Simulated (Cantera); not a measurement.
Cantera with NASA thermochemical tables; ideal gases at 1 bar, condensed phases pure. Values are per mole of reaction as written; species without (g) are pure solids or liquids, kept so even where they would boil at 1 bar. TiO: taken at fixed stoichiometry.

H2(g) + TiCl2 + Ti2O3 ⇌ 2 HCl(g) + 3 TiO

```
T (K)  ΔH° (kJ)  ΔS° (J/K)  ΔG° (kJ)  log10 K
-----  --------  ---------  --------  -------
723       209.9      154.8      98.0    -7.08
823         [?]        [?]       [?]      [?]
923         [?]        [?]       [?]      [?]
1023      202.1      145.7      53.1    -2.71
1123        [?]        [?]       [?]      [?]
1223      198.5      142.5      24.3    -1.04
```

### Question
Some entries are withheld; supply them.

### Answer

- 823, ΔH° (kJ): 207.0
- 823, ΔS° (J/K): 151.0
- 823, ΔG° (kJ): 82.7
- 823, log10 K: -5.25
- 923, ΔH° (kJ): 204.4
- 923, ΔS° (J/K): 148.0
- 923, ΔG° (kJ): 67.7
- 923, log10 K: -3.83
- 1123, ΔH° (kJ): 200.2
- 1123, ΔS° (J/K): 143.9
- 1123, ΔG° (kJ): 38.6
- 1123, log10 K: -1.79
